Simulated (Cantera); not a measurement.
An adiabatic, constant-volume homogeneous reactor starts with C2H4 : O2 : N2 = 1 : 3.75 : 14.1 (molar parts), equivalence ratio 0.80, at 973 K and 0.530 bar. Integrator tolerance rtol = 1e-08.

Detailed kinetics in Cantera: GRI-Mech 3.0 (53 species, 325 reactions). GRI-Mech 3.0 was tuned for natural gas; its chemistry of ethylene as a main component is partial and can be far from experiment. Below about 1000 K GRI-Mech 3.0 lacks low-temperature oxidation paths.

```csv
quantity,before,after
time of steepest temperature rise,0.502 s,0.236 s
temperature at 6.00 s,2711 K,2854 K
equilibrium temperature,2711 K,2854 K
x(C2H4) at 6.00 s,<1e-12 (gas-phase equilibrium <1e-12),<1e-12 (gas-phase equilibrium <1e-12)
x(O2) at 6.00 s,0.0431 (gas-phase equilibrium 0.0431),0.0386 (gas-phase equilibrium 0.0386)
x(C2H) at 6.00 s,<1e-12 (gas-phase equilibrium <1e-12),<1e-12 (gas-phase equilibrium <1e-12)
x(HCO) at 6.00 s,1.70e-8 (gas-phase equilibrium 1.70e-8),4.14e-8 (gas-phase equilibrium 4.14e-8)
x(NO) at 6.00 s,0.0141 (gas-phase equilibrium 0.0141),0.0163 (gas-phase equilibrium 0.0163)
```

### Question
Which change was made?
(A) C2H4 1 to 0.41 parts
(B) initial temperature 973 to 1625 K
(C) pressure from 0.530 bar to 5.00 bar
(D) C2H4 1 to 0.79 parts

### Answer
C, pressure from 0.530 bar to 5.00 bar
